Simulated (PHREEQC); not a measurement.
Part of a PHREEQC output (ion-association model, phreeqc.dat) (species under 1e-09 mol/kgw left out):

```
Initial solution 1.

-----------------------------Solution composition------------------------------

	Elements           Molality       Moles

	Ca                3.800e-03   3.800e-03
	Cl                3.900e-04   3.900e-04
	Na                1.179e-02   1.179e-02
	P                 5.700e-03   5.700e-03
	S(6)              3.800e-03   3.800e-03

----------------------------Description of solution----------------------------

                                       pH  =   7.928      Charge balance
                                       pe  =   4.000
    Specific Conductance (µS/cm,  40°C)  = 1990
                        Density (g/cm³)  =   0.99349
                               Volume (L)  =   1.00792
                        Activity of water  =   1.000
                 Ionic strength (mol/kgw)  =   2.363e-02
                       Mass of water (kg)  =   1.000e+00
                 Total alkalinity (eq/kg)  =   5.700e-03
                       Temperature (°C)  =  40.00
                  Electrical balance (eq)  =   1.792e-15
 Percent error, 100*(Cat-|An|)/(Cat+|An|)  =   0.00
                               Iterations  =  11
                                  Total H  = 1.110181e+02
                                  Total O  = 5.554422e+01

----------------------------Distribution of species----------------------------

                                               Log       Log       Log    mole V
   Species          Molality    Activity  Molality  Activity     Gamma  cm³/mol

   OH-             2.904e-06   2.481e-06    -5.537    -5.605    -0.068     -3.63
   H+              1.340e-08   1.180e-08    -7.873    -7.928    -0.055      0.00
   H2O             5.551e+01   9.996e-01     1.744    -0.000     0.000     18.16
Ca            3.800e-03
   Ca+2            1.711e-03   9.556e-04    -2.767    -3.020    -0.253    -17.70
   CaHPO4          1.325e-03   1.332e-03    -2.878    -2.875     0.002     (0)
   CaPO4-          4.045e-04   3.497e-04    -3.393    -3.456    -0.063     (0)
   CaSO4           3.466e-04   3.485e-04    -3.460    -3.458     0.002      7.96
   CaH2PO4+        1.272e-05   1.099e-05    -4.896    -4.959    -0.063     (0)
   CaOH+           1.565e-08   1.344e-08    -7.806    -7.872    -0.066     (0)
Cl            3.900e-04
   Cl-             3.900e-04   3.338e-04    -3.409    -3.477    -0.068     18.42
Na            1.179e-02
   Na+             1.163e-02   1.002e-02    -1.934    -1.999    -0.065     -0.67
   NaSO4-          1.171e-04   1.013e-04    -3.931    -3.995    -0.063     14.15
   NaHPO4-         4.399e-05   3.803e-05    -4.357    -4.420    -0.063     35.16
P             5.700e-03
   HPO4-2          3.518e-03   1.947e-03    -2.454    -2.711    -0.257      6.58
   CaHPO4          1.325e-03   1.332e-03    -2.878    -2.875     0.002     (0)
   CaPO4-          4.045e-04   3.497e-04    -3.393    -3.456    -0.063     (0)
   H2PO4-          3.951e-04   3.416e-04    -3.403    -3.467    -0.063     32.99
   NaHPO4-         4.399e-05   3.803e-05    -4.357    -4.420    -0.063     35.16
   CaH2PO4+        1.272e-05   1.099e-05    -4.896    -4.959    -0.063     (0)
   PO4-3           3.963e-07   9.898e-08    -6.402    -7.004    -0.603    -23.61
S(6)          3.800e-03
   SO4-2           3.336e-03   1.842e-03    -2.477    -2.735    -0.258     16.31
   CaSO4           3.466e-04   3.485e-04    -3.460    -3.458     0.002      7.96
   NaSO4-          1.171e-04   1.013e-04    -3.931    -3.995    -0.063     14.15
   HSO4-           3.478e-09   2.987e-09    -8.459    -8.525    -0.066     41.14

------------------------------Saturation indices-------------------------------

  Phase               SI** log IAP   log K(313 K,   1 atm)

  Gypsum           -1.16     -5.75   -4.60  CaSO4:2H2O
  H2(g)           -23.94    -27.07   -3.13  H2
  H2O(g)           -1.14     -0.00    1.14  H2O
  Halite           -7.06     -5.48    1.58  NaCl
  Hydroxyapatite   13.17      8.48   -4.69  Ca5(PO4)3OH
  O2(g)           -30.65    -33.64   -2.98  O2

**For a gas, SI = log10(fugacity). Fugacity = pressure * phi / 1 atm.
  For ideal gases, phi = 1.
```

Problem. What share of the Ca does its main species hold, and what mean charge does dissolved Ca carry?

Solution. Ca+2 holds 45 % of the Ca; over all its species the charge per Ca is 0.80.

No solid was allowed to form. Examples of supersaturated solids here: Hydroxyapatite. Others may be too. Away from 25 °C the constants follow the database's enthalpies or fits; those with neither stay at their 25 °C values. Rows of some solids may be left out of the saturation table. The pe isn't typed and stays at its default of 4, so the indices of metals, sulfur and redox gases mean little. Solids whose constants lack an enthalpy keep their 25 °C log K in the table.
